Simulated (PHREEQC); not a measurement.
0.82 mol of Quartz (SiO2) reacts with 1 kg of water at 25 °C by the database's rate law, with 85 m² per mol, salt factor 1. O2 is buffered at 0.21 atm. The system is closed to CO2. Precipitation was switched off in this run.

Base run: PHREEQC, ion-association model, phreeqc.dat. Each further column changes one thing. The table gives pH.

```json
[
 {"time (s)": "1250000", "base": "6.99", "surface area ten times larger": "6.95", "temperature from 25 to 40 °C": "6.75"},
 {"time (s)": "3750000", "base": "6.98", "surface area ten times larger": "6.89", "temperature from 25 to 40 °C": "6.72"},
 {"time (s)": "5000000", "base": "6.98", "surface area ten times larger": "6.88", "temperature from 25 to 40 °C": "6.71"},
 {"time (s)": "6250000", "base": "6.97", "surface area ten times larger": "6.86", "temperature from 25 to 40 °C": "6.70"},
 {"time (s)": "8750000", "base": "6.96", "surface area ten times larger": "6.84", "temperature from 25 to 40 °C": "6.68"},
 {"time (s)": "1.12e7", "base": "6.96", "surface area ten times larger": "6.83", "temperature from 25 to 40 °C": "6.67"},
 {"time (s)": "1.25e7", "base": "6.95", "surface area ten times larger": "6.82", "temperature from 25 to 40 °C": "6.66"},
 {"time (s)": "1.38e7", "base": "6.95", "surface area ten times larger": "6.82", "temperature from 25 to 40 °C": "6.66"},
 {"time (s)": "1.62e7", "base": "6.94", "surface area ten times larger": "6.81", "temperature from 25 to 40 °C": "6.65"},
 {"time (s)": "1.88e7", "base": "6.93", "surface area ten times larger": "6.81", "temperature from 25 to 40 °C": "6.64"},
 {"time (s)": "2.00e7", "base": "6.93", "surface area ten times larger": "6.81", "temperature from 25 to 40 °C": "6.63"}
]
```

 At this temperature some constants are extrapolated from 25 °C, and those without enthalpy data are left unchanged.
